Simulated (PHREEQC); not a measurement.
PHREEQC input (ion-association model, wateq4f.dat):

```
SOLUTION_SPECIES
  PO4-3 + 3H+ = H3PO4  # constants of phreeqc.dat
    -log_k 21.721
    -delta_h -10.1 kJ
SOLUTION 1
  temp 30
  units mol/kgw
  pH 7 charge
  P 0.125
  Na 0.125512
  C(4) 2.1e-05
  Cl 0.00047
END
```

Output:

```
Initial solution 1.

-----------------------------Solution composition------------------------------

	Elements           Molality       Moles

	C(4)              2.100e-05   2.100e-05
	Cl                4.700e-04   4.700e-04
	Na                1.255e-01   1.255e-01
	P                 1.250e-01   1.250e-01

----------------------------Description of solution----------------------------

                                       pH  =   4.474      Charge balance
                                       pe  =   4.000
                        Activity of water  =   0.996
                 Ionic strength (mol/kgw)  =   1.260e-01
                       Mass of water (kg)  =   1.000e+00
                 Total alkalinity (eq/kg)  =   4.200e-05
                       Total CO2 (mol/kg)  =   2.100e-05
                       Temperature (°C)  =  30.00
                  Electrical balance (eq)  =  -1.228e-15
 Percent error, 100*(Cat-|An|)/(Cat+|An|)  =  -0.00
                               Iterations  =  10
                                  Total H  = 1.112624e+02
                                  Total O  = 5.600626e+01

----------------------------Distribution of species----------------------------

                                               Log       Log       Log    mole V
   Species          Molality    Activity  Molality  Activity     Gamma  cm³/mol

   H+              4.122e-05   3.358e-05    -4.385    -4.474    -0.089      0.00
   OH-             5.784e-10   4.291e-10    -9.238    -9.367    -0.130     (0)
   H2O             5.551e+01   9.957e-01     1.744    -0.002     0.000     18.09
C(4)          2.100e-05
   CO2             2.060e-05   2.121e-05    -4.686    -4.673     0.013     (0)
   HCO3-           3.823e-07   2.954e-07    -6.418    -6.530    -0.112     (0)
   NaHCO3          1.554e-08   1.599e-08    -7.809    -7.796     0.013     (0)
   NaCO3-          1.348e-12   1.042e-12   -11.870   -11.982    -0.112     (0)
   CO3-2           1.272e-12   4.534e-13   -11.896   -12.344    -0.448     (0)
Cl            4.700e-04
   Cl-             4.700e-04   3.502e-04    -3.328    -3.456    -0.128     (0)
H(0)          1.477e-20
   H2              7.384e-21   7.601e-21   -20.132   -20.119     0.013     (0)
Na            1.255e-01
   Na+             1.255e-01   9.628e-02    -0.901    -1.016    -0.115     (0)
   NaHPO4-         4.422e-05   3.417e-05    -4.354    -4.466    -0.112     (0)
   NaHCO3          1.554e-08   1.599e-08    -7.809    -7.796     0.013     (0)
   NaCO3-          1.348e-12   1.042e-12   -11.870   -11.982    -0.112     (0)
O(0)          0.000e+00
   O2              0.000e+00   0.000e+00   -50.571   -50.558     0.013     (0)
P             1.250e-01
   H2PO4-          1.239e-01   9.577e-02    -0.907    -1.019    -0.112     (0)
   HPO4-2          5.263e-04   1.820e-04    -3.279    -3.740    -0.461     (0)
   H3PO4           4.877e-04   5.021e-04    -3.312    -3.299     0.013     (0)
   NaHPO4-         4.422e-05   3.417e-05    -4.354    -4.466    -0.112     (0)
   PO4-3           2.939e-11   2.696e-12   -10.532   -11.569    -1.037     (0)

------------------------------Saturation indices-------------------------------

  Phase               SI** log IAP   log K(303 K,   1 atm)

  CO2(g)           -3.15     -4.67   -1.52  CO2
  H2(g)           -16.95    -20.12   -3.17  H2
  H2O(g)           -1.38     -0.00    1.38  H2O
  Halite           -6.07     -4.47    1.59  NaCl
  Nahcolite        -7.04     -7.55   -0.50  NaHCO3
  Natron          -13.27    -14.40   -1.12  Na2CO3:10H2O
  O2(g)           -47.63    -50.56   -2.93  O2
  Thermonatrite   -14.47    -14.38    0.09  Na2CO3:H2O
  Trona           -20.91    -21.93   -1.01  NaHCO3:Na2CO3:2H2O

**For a gas, SI = log10(fugacity). Fugacity = pressure * phi / 1 atm.
  For ideal gases, phi = 1.
```

No solid was allowed to form. H3PO4, which wateq4f.dat lacks, is added to it with the constant of phreeqc.dat. Rows of some solids may be left out of the saturation table. The pe isn't typed and stays at its default of 4, so the indices of metals, sulfur and redox gases mean little.
